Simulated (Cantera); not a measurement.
Standard-state values (1 bar) from the NASA 1993 polynomials, evaluated with Cantera. Values are per mole of reaction as written; species without (g) are pure solids or liquids, kept so even where they would boil at 1 bar. NbO: taken at fixed stoichiometry.

H₂O(g) + NbO ⇌ 2 OH(g) + Nb, with ΔH° = 740.2 kJ and ΔS° = 169.1 J/K at 300 K.

**Question.** How far is the shortcut ΔG° ≈ ΔH°(300 K) − T·ΔS°(300 K) from the full temperature-dependent value at 1675, 1825, 1975, 2125, 2275, 2425 K?

**Answer.** 
```tsv
T (K)	shortcut (kJ)	full (kJ)	difference (kJ)	difference in log10 K	condensed phases
1675	456.9	453.1	3.8	-0.12	NbO(s), Nb(s)
1825	431.5	427.7	3.8	-0.11	NbO(s), Nb(s)
1975	406.2	402.4	3.7	-0.10	NbO(s), Nb(s)
2125	380.8	377.3	3.5	-0.09	NbO(s), Nb(s)
2275	355.4	354.7	0.7	-0.02	NbO(l), Nb(s)
2425	330.1	335.5	-5.5	0.12	NbO(l), Nb(s)
```
The shortcut ignores heat capacities and the phase changes listed.
